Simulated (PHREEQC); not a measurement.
1.4 g of hydrous ferric oxide (600 m²/g; 0.2 weak and 0.005 strong sites per Fe, Dzombak-Morel constants, diffuse double layer) in 1 kg of water with 0.1 mol/kgw of an inert sodium salt and 1.7e-05 mol/kgw NaAsO2 and 1.6e-05 mol/kgw NaF, at 25 °C; the pH is set by adding NaOH or the inert anion's acid. No oxygen is let in. CO2 from the air is kept out. No solid was allowed to form.

Base run: PHREEQC, ion-association model, wateq4f.dat. Each further column changes one thing. The table gives F sorbed (%).

```
pH  base  no electrostatic term (-no_edl)  background salt from 0.1 to 0.01 mol/kgw  oxide from 1.4 to 7 g/kgw
--  ----  -------------------------------  ----------------------------------------  -------------------------
3   91.4                              2.8                                      98.8                       98.1
4   94.3                              5.1                                      99.0                       98.8
5   90.4                              5.6                                      97.1                       97.9
6   74.5                              5.7                                      87.3                       93.6
7   37.8                              6.5                                      49.8                       75.4
8    8.7                              7.3                                      10.6                       32.4
9    1.4                              4.1                                       1.4                        6.6
10   0.2                              0.7                                       0.2                        1.2
11   0.0                              0.1                                       0.0                        0.2
```

The oxide is taken as insoluble; below pH 4 it would dissolve.
